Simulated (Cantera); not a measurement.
What does this Cantera script print?

```python
import numpy as np
import cantera as ct

gas = ct.Solution("gri30.yaml")
gas.TPX = 1650, 670000, {'C2H4': 1, 'O2': 2.5, 'N2': 9.4}
reactor = ct.IdealGasConstPressureReactor(gas, energy="on", clone=False)
net = ct.ReactorNet([reactor])
net.rtol, net.atol = 1e-08, 1e-16
show = ['C2H4', 'O2', 'CH2CO', 'NO2', 'HO2']
times = np.geomspace(1e-06, 2, 16)

steps = ct.SolutionArray(gas, extra=["t"])
rows = []
print(f"{'t/s':>10s}{'T/K':>9s}{'P/Pa':>11s}" + "".join(f"{s:>11s}" for s in show))
for t in times:
    while net.time < t:
        t_next = net.step()
        steps.append(gas.state, t=t_next)
    rows.append([np.interp(t, steps.t, y) for y in (steps.T, steps.P, *steps(*show).X.T)])
    print(f"{t:10.3e}{rows[-1][0]:9.1f}{rows[-1][1]:11.4g}" + "".join(f"{x:11.3e}" for x in rows[-1][2:]))
rate = np.gradient(steps.T, steps.t)
print("integrator steps:", len(steps.t))
if steps.T.max() > steps.T[0] + 200:
    print(f"time of steepest temperature rise: {steps.t[rate.argmax()]:.4e} s")
gas.TPX = 1650, 670000, {'C2H4': 1, 'O2': 2.5, 'N2': 9.4}
gas.equilibrate("HP")
print(f"equilibrium (HP): T = {gas.T:.1f} K  " + "  ".join(f"{s} {gas[s].X[0]:.3e}" for s in show))
```

Result:

```
       t/s      T/K       P/Pa       C2H4         O2      CH2CO        NO2        HO2
 1.000e-06   1649.9    6.7e+05  7.749e-02  1.938e-01  5.108e-06  5.730e-18  4.967e-06
 2.631e-06   1726.3    6.7e+05  6.071e-02  1.757e-01  5.577e-03  1.567e-10  1.894e-03
 6.920e-06   2883.4    6.7e+05  9.361e-21  1.752e-02  3.663e-15  1.470e-07  1.063e-05
 1.821e-05   3059.5    6.7e+05  2.332e-20  1.312e-02  6.350e-15  6.284e-07  9.843e-06
 4.789e-05   3077.7    6.7e+05  3.005e-20  1.162e-02  7.186e-15  1.640e-06  9.188e-06
 1.260e-04   3069.2    6.7e+05  3.341e-20  1.054e-02  7.512e-15  2.857e-06  8.414e-06
 3.314e-04   3065.8    6.7e+05  3.477e-20  1.015e-02  7.635e-15  3.283e-06  8.130e-06
 8.719e-04   3065.7    6.7e+05  3.482e-20  1.013e-02  7.638e-15  3.296e-06  8.121e-06
 2.294e-03   3065.7    6.7e+05  3.482e-20  1.013e-02  7.638e-15  3.296e-06  8.121e-06
 6.034e-03   3065.7    6.7e+05  3.482e-20  1.013e-02  7.638e-15  3.296e-06  8.121e-06
 1.587e-02   3065.7    6.7e+05  3.482e-20  1.013e-02  7.638e-15  3.296e-06  8.121e-06
 4.176e-02   3065.7    6.7e+05  3.482e-20  1.013e-02  7.638e-15  3.296e-06  8.121e-06
 1.099e-01   3065.7    6.7e+05  3.482e-20  1.013e-02  7.638e-15  3.296e-06  8.121e-06
 2.890e-01   3065.7    6.7e+05  3.482e-20  1.013e-02  7.638e-15  3.296e-06  8.121e-06
 7.603e-01   3065.7    6.7e+05  3.482e-20  1.013e-02  7.638e-15  3.296e-06  8.121e-06
 2.000e+00   3065.7    6.7e+05  3.482e-20  1.013e-02  7.638e-15  3.296e-06  8.121e-06
integrator steps: 1593
time of steepest temperature rise: 3.5576e-06 s
equilibrium (HP): T = 3065.7 K  C2H4 3.726e-20  O2 1.013e-02  CH2CO 8.127e-15  NO2 3.296e-06  HO2 8.121e-06
```

Model: GRI-Mech 3.0 (53 species, 325 reactions), integrated in Cantera. GRI-Mech 3.0 was tuned for natural gas; its chemistry of ethylene as a main component is partial and can be far from experiment. Above 3000 K some thermodynamic fits are extrapolated.
